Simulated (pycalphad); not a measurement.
The Cu-Si system

All values are pycalphad results on the COST 507 light-alloy database (1999) (1 atm), not direct measurements. These are 1990s assessments: newer ones move some temperatures and phases. Kinetics are ignored, which matters at the lower temperatures.

Phases 1 to 3 are ordered by rising Si content. The map covers 227 °C to 2077 °C; reactions that its mapper missed or could not classify are not listed.

```tsv
reaction on cooling	T (°C)	Si in phase 1 (at.%)	Si in phase 2 (at.%)	Si in phase 3 (at.%)
FCC_A1 + LIQUID → BCC_A2	852.3	11.2	14.6	15.4
FCC_A1 + BCC_A2 → HCP_A3	842.8	11.3	11.8	14.7
BCC_A2 + LIQUID → CU33SI7_DELTA	[?]	16.9	17.5	18.6
LIQUID → CU33SI7_DELTA + CU19SI6_ETA	816.1	17.5	19.1	24.0
CU33SI7_DELTA + CU19SI6_ETA → CU4SI_EPSILON	804.8	17.5	20.0	24.0
LIQUID → CU19SI6_ETA + DIAMOND_A4	800.5	24.0	30.6	100
BCC_A2 → HCP_A3 + CU33SI7_DELTA	785.5	12.5	15.4	17.5
CU33SI7_DELTA → CU56SI11_GAMMA + CU4SI_EPSILON	682.5	16.4	17.5	20.0
HCP_A3 → FCC_A1 + CU56SI11_GAMMA	[?]	9.3	10.6	16.4
CU4SI_EPSILON → CU56SI11_GAMMA + CU19SI6_ETA	423.4	16.4	20.0	24.0
```

### Question
Some entries are withheld; supply them.

### Answer

- BCC_A2 + LIQUID → CU33SI7_DELTA, T (°C): 819.6
- HCP_A3 → FCC_A1 + CU56SI11_GAMMA, T (°C): 552.4

Database names, with the compositions (at.%) that they take in these runs: CU19SI6_ETA: Cu 76 Si 24; CU33SI7_DELTA: Cu 82 Si 18; CU4SI_EPSILON: Cu 80 Si 20; CU56SI11_GAMMA: Cu 84 Si 16. FCC_A1 is fcc; BCC_A2 is bcc; HCP_A3 is hcp; DIAMOND_A4 is diamond (Si). The hcp model here describes the intermediate κ phase of Cu-Si.
